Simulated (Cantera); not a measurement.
Input (Python, Cantera) and output of one run.

```python
import numpy as np
import cantera as ct

gas_names = """
    TiCL3 N H2
""".split()
cond_names = """
    TiCL2(s) NH4CL(a) NH4CL(b)
""".split()


# ... load() reads the species with a 1 bar reference pressure and builds the phases ...
species = {s.name: s for s in load("nasa_gas.yaml", gas_names) + load("nasa_condensed.yaml", cond_names)}
# Each term lists the table entries of one substance; the one whose range holds T is used.
reactions = {
    'TiCl3(g) + N(g) + 2 H2(g) = TiCl2 + NH4Cl':
        [(-1, ['TiCL3']), (-1, ['N']), (-2, ['H2']), (1, ['TiCL2(s)']), (1, ['NH4CL(a)', 'NH4CL(b)'])],
}


def pick(names, T):
    return next(species[n] for n in names if species[n].thermo.min_temp <= T <= species[n].thermo.max_temp)


results = []
for label, terms in reactions.items():
    print(label)
    print("     T/K   dH/kJ  dS/(J/K)   dG/kJ   log10 K")
    for T in [423, 473, 523, 573, 623, 673, 723, 773]:
        used = [(nu, pick(names, T)) for nu, names in terms]
        dH = sum(nu * s.thermo.h(T) for nu, s in used) / 1e6
        dS = sum(nu * s.thermo.s(T) for nu, s in used) / 1e3
        dG = dH - T * dS / 1e3
        logK = -dG * 1e6 / (ct.gas_constant * T * np.log(10))
        results.append((label, T, dH, dS, dG, logK, [s.name for _, s in used]))
        print(f"{T:8g} {dH:8.1f} {dS:8.1f} {dG:8.1f} {logK:8.2f}")
```

Output:

```
TiCl3(g) + N(g) + 2 H2(g) = TiCl2 + NH4Cl
     T/K   dH/kJ  dS/(J/K)   dG/kJ   log10 K
     423   -761.7   -544.8   -531.3    65.61
     473   -756.9   -534.1   -504.3    55.69
     523   -756.6   -533.6   -477.6    47.70
     573   -756.1   -532.6   -450.9    41.10
     623   -755.2   -531.1   -424.3    35.58
     673   -754.0   -529.3   -397.8    30.87
     723   -752.6   -527.3   -371.4    26.83
     773   -750.8   -524.9   -345.1    23.32
```

Source: NASA polynomial tables (part measured, part estimated), evaluated in Cantera. Condensed species are held in their standard states even where they would react or evaporate.
